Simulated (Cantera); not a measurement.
Standard-state values (1 bar) from the NASA 1993 polynomials, evaluated with Cantera. Values are per mole of reaction as written; species without (g) are pure solids or liquids, kept so even where they would boil at 1 bar. VN: taken at fixed stoichiometry.

VN ⇌ V + N(g)

| T (K) | ΔH° (kJ) | ΔS° (J/K) | ΔG° (kJ) | log10 K |
|---|---|---|---|---|
| 300 | ___ | ___ | ___ | ___ |
| 650 | ___ | ___ | ___ | ___ |
| 750 | 690.6 | 147.2 | 580.2 | -40.41 |
| 850 | 690.4 | 147.0 | 565.5 | -34.75 |
| 950 | 690.2 | 146.7 | 550.8 | -30.29 |
| 1050 | ___ | ___ | ___ | ___ |
| 1150 | 689.6 | 146.2 | 521.5 | -23.69 |
| 1250 | 689.3 | 145.9 | 506.9 | -21.18 |
| 1350 | ___ | ___ | ___ | ___ |
| 1450 | 688.6 | 145.4 | 477.8 | -17.21 |

Fill in the missing entries.


- 300, ΔH° (kJ): 689.8
- 300, ΔS° (J/K): 145.0
- 300, ΔG° (kJ): 646.3
- 300, log10 K: -112.54
- 650, ΔH° (kJ): 690.7
- 650, ΔS° (J/K): 147.4
- 650, ΔG° (kJ): 594.9
- 650, log10 K: -47.81
- 1050, ΔH° (kJ): 689.9
- 1050, ΔS° (J/K): 146.5
- 1050, ΔG° (kJ): 536.2
- 1050, log10 K: -26.67
- 1350, ΔH° (kJ): 689.0
- 1350, ΔS° (J/K): 145.6
- 1350, ΔG° (kJ): 492.3
- 1350, log10 K: -19.05
